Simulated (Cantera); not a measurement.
Standard-state values (1 bar) from the NASA 1993 polynomials, evaluated with Cantera. Values are per mole of reaction as written; species without (g) are pure solids or liquids, kept so even where they would boil at 1 bar.

3 O₂(g) + 4 CrN = 2 Cr₂O₃ + 4 N(g)

```csv
T (K),ΔH° (kJ),ΔS° (J/K),ΔG° (kJ),log10 K
450,?,?,?,?
525,95.6,23.3,83.3,-8.29
600,97.4,26.7,81.4,-7.09
675,99.4,29.7,79.3,-6.14
750,?,?,?,?
825,103.1,34.7,74.5,-4.72
900,104.8,36.7,71.8,-4.17
975,?,?,?,?
1050,107.9,39.8,66.1,-3.29
```

Q: Fill in the missing entries.

A: 
- 450, ΔH° (kJ): 93.8
- 450, ΔS° (J/K): 19.6
- 450, ΔG° (kJ): 84.9
- 450, log10 K: -9.86
- 750, ΔH° (kJ): 101.3
- 750, ΔS° (J/K): 32.4
- 750, ΔG° (kJ): 77.0
- 750, log10 K: -5.36
- 975, ΔH° (kJ): 106.4
- 975, ΔS° (J/K): 38.3
- 975, ΔG° (kJ): 69.0
- 975, log10 K: -3.70
